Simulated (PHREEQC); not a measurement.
Dissolve 1.2 mmol/kgw HNO3 and 99 mmol/kgw MgCl2 at 25 °C. Closed to the air; pH follows from the charge balance.

The numbers come from PHREEQC with the ion-association model, wateq4f.dat.

Each row changes one thing in this solution. Precipitation was switched off in this run.

```json
[
 {"case": "as made", "pH": "3.03", "MgOH+ (mol/kgw)": "1.62e-10", "SI of Brucite (Mg(OH)2)": "-12.30"},
 {"case": "HNO3 replaced by KNO3 at the same molality", "pH": "6.44", "MgOH+ (mol/kgw)": "4.20e-7", "SI of Brucite (Mg(OH)2)": "-5.46"},
 {"case": "HNO3 left out", "pH": "6.44", "MgOH+ (mol/kgw)": "4.20e-7", "SI of Brucite (Mg(OH)2)": "-5.46"},
 {"case": "HNO3 replaced by Mg(NO3)2 at the same molality", "pH": "6.44", "MgOH+ (mol/kgw)": "4.23e-7", "SI of Brucite (Mg(OH)2)": "-5.46"},
 {"case": "diluted 5-fold with water", "pH": "…", "MgOH+ (mol/kgw)": "…", "SI of Brucite (Mg(OH)2)": "…"},
 {"case": "temperature from 25 to 65 °C", "pH": "…", "MgOH+ (mol/kgw)": "…", "SI of Brucite (Mg(OH)2)": "-9.97"}
]
```

### Question
Fill in the missing entries.

### Answer

- diluted 5-fold with water, pH: 3.69
- diluted 5-fold with water, MgOH+ (mol/kgw): 1.98e-10
- diluted 5-fold with water, SI of Brucite (Mg(OH)2): -11.49
- temperature from 25 to 65 °C, pH: 3.04
- temperature from 25 to 65 °C, MgOH+ (mol/kgw): 3.70e-9

Away from 25 °C the constants follow the database's enthalpies or fits; those with neither stay at their 25 °C values.
